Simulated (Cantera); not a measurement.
Source: NASA polynomial tables (part measured, part estimated), evaluated in Cantera. Values are per mole of reaction as written; species without (g) are pure solids or liquids, kept so even where they would boil at 1 bar. The tables' values for SiF₂ are old estimates. The tables hold silica as quartz up to 1696 K and as liquid above; real silica melts near 1996 K as cristobalite.

SiO₂ + 2 F(g) ⇌ 2 O(g) + SiF₂(g)

| T (K) | ΔH° (kJ) | ΔS° (J/K) | ΔG° (kJ) | log10 K | condensed phases |
|---|---|---|---|---|---|
| 300 | 662.6 | 219.7 | 596.6 | -103.88 | SiO₂(α-quartz) |
| 1398 | (withheld) | (withheld) | (withheld) | (withheld) | SiO₂(β-quartz) |
| 1548 | (withheld) | (withheld) | (withheld) | (withheld) | SiO₂(β-quartz) |
| 1698 | 634.2 | 192.7 | 307.1 | -9.45 | SiO₂(condensed) |
| 1848 | (withheld) | (withheld) | (withheld) | (withheld) | SiO₂(condensed) |
| 1998 | 625.7 | 188.0 | 250.0 | -6.54 | SiO₂(l) |
| 2148 | (withheld) | (withheld) | (withheld) | (withheld) | SiO₂(l) |
| 2298 | 617.2 | 184.1 | 194.2 | -4.41 | SiO₂(l) |
| 2448 | 613.0 | 182.3 | 166.7 | -3.56 | SiO₂(l) |
| 2598 | 608.9 | 180.7 | 139.5 | -2.80 | SiO₂(l) |
| 2748 | 604.7 | 179.1 | 112.5 | -2.14 | SiO₂(l) |
| 2898 | 600.5 | 177.6 | 85.8 | -1.55 | SiO₂(l) |

Question: Complete the blanks.

Answer: 
- 1398, ΔH° (kJ): 647.2
- 1398, ΔS° (J/K): 200.6
- 1398, ΔG° (kJ): 366.7
- 1398, log10 K: -13.70
- 1548, ΔH° (kJ): 644.7
- 1548, ΔS° (J/K): 198.9
- 1548, ΔG° (kJ): 336.8
- 1548, log10 K: -11.36
- 1848, ΔH° (kJ): 629.9
- 1848, ΔS° (J/K): 190.2
- 1848, ΔG° (kJ): 278.4
- 1848, log10 K: -7.87
- 2148, ΔH° (kJ): 621.5
- 2148, ΔS° (J/K): 186.0
- 2148, ΔG° (kJ): 221.9
- 2148, log10 K: -5.40
